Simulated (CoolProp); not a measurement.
R1234ze(E) at 298.15 K and 0.399 MPa is throttled through a valve to 0.255 MPa with no heat exchange. Each further row changes one setting.

Values from CoolProp's reference Helmholtz-energy equation of state, Thol 2016.

```csv
case,temperature change (K),final density (kg/m³)
as stated,(withheld),(withheld)
outlet pressure 0.0765 MPa,-7.1,3.68
outlet pressure 0.332 MPa,-1.5,(withheld)
```

Task: Complete the blanks.

Result: 
- as stated, temperature change (K): -3.2
- as stated, final density (kg/m³): 12.7
- outlet pressure 0.332 MPa, final density (kg/m³): 16.7
